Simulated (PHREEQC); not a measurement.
PHREEQC input (ion-association model, wateq4f.dat):

```
SOLUTION_MASTER_SPECIES
  Tma  Tma+  0  Tma  74.145  # tetramethylammonium, taken as a free cation
SOLUTION_SPECIES
  Tma+ = Tma+
    -log_k 0
    -gamma 4.0 0
SOLUTION 1
  temp 35
  units mol/kgw
  pH 7 charge
  Cs 0.00048
  Al 0.012
  Na 0.012
  Cl 0.0015
  Tma 0.0015
END
```

Output (species under 1e-12 mol/kgw left out):

```
Initial solution 1.

-----------------------------Solution composition------------------------------

	Elements           Molality       Moles

	Al                1.200e-02   1.200e-02
	Cl                1.500e-03   1.500e-03
	Cs                4.800e-04   4.800e-04
	Na                1.200e-02   1.200e-02
	Tma               1.500e-03   1.500e-03

----------------------------Description of solution----------------------------

                                       pH  =  10.315      Charge balance
                                       pe  =   4.000
                        Activity of water  =   1.000
                 Ionic strength (mol/kgw)  =   1.398e-02
                       Mass of water (kg)  =   1.000e+00
                 Total alkalinity (eq/kg)  =   4.848e-02
                       Temperature (°C)  =  35.00
                  Electrical balance (eq)  =  -2.613e-13
 Percent error, 100*(Cat-|An|)/(Cat+|An|)  =  -0.00
                               Iterations  =   9
                                  Total H  = 1.110609e+02
                                  Total O  = 5.555470e+01

----------------------------Distribution of species----------------------------

                                               Log       Log       Log    mole V
   Species          Molality    Activity  Molality  Activity     Gamma  cm³/mol

   OH-             4.802e-04   4.241e-04    -3.319    -3.373    -0.054     (0)
   H+              5.374e-11   4.840e-11   -10.270   -10.315    -0.045      0.00
   H2O             5.551e+01   9.995e-01     1.744    -0.000     0.000     18.12
Al            1.200e-02
   Al(OH)4-        1.200e-02   1.064e-02    -1.921    -1.973    -0.052     (0)
   Al(OH)3         2.314e-07   2.322e-07    -6.636    -6.634     0.001     (0)
   Al(OH)2+        4.317e-11   3.841e-11   -10.365   -10.416    -0.051     (0)
Cl            1.500e-03
   Cl-             1.500e-03   1.325e-03    -2.824    -2.878    -0.054     (0)
Cs            4.800e-04
   Cs+             4.800e-04   4.251e-04    -3.319    -3.371    -0.053     (0)
Na            1.200e-02
   Na+             1.200e-02   1.064e-02    -1.921    -1.973    -0.052     (0)
Tma           1.500e-03
   Tma+            1.500e-03   1.327e-03    -2.824    -2.877    -0.053     (0)

------------------------------Saturation indices-------------------------------

  Phase               SI** log IAP   log K(308 K,   1 atm)

  Al(OH)3(a)       -0.80      9.37   10.17  Al(OH)3
  Boehmite          1.46      9.37    7.91  AlOOH
  Diaspore          3.08      9.37    6.29  AlOOH
  Gibbsite          1.81      9.37    7.57  Al(OH)3
  H2(g)           -28.63    -31.82   -3.19  H2
  H2O(g)           -1.26     -0.00    1.26  H2O
  Halite           -6.45     -4.85    1.60  NaCl
  O2(g)           -22.66    -25.61   -2.96  O2

**For a gas, SI = log10(fugacity). Fugacity = pressure * phi / 1 atm.
  For ideal gases, phi = 1.
```

Precipitation was switched off in this run. The solution is supersaturated, for example in Boehmite (slow to form), Gibbsite (slow to form), so a real one may precipitate; this is no full list. Species that the database lacks are ignored. (CH3)4N+ isn't in the database: it is added as a free cation with an ion size of 4 Å. Rows of some solids may be left out of the saturation table. The pe isn't typed and stays at its default of 4, so the indices of metals, sulfur and redox gases mean little. Solids whose constants lack an enthalpy keep their 25 °C log K in the table.
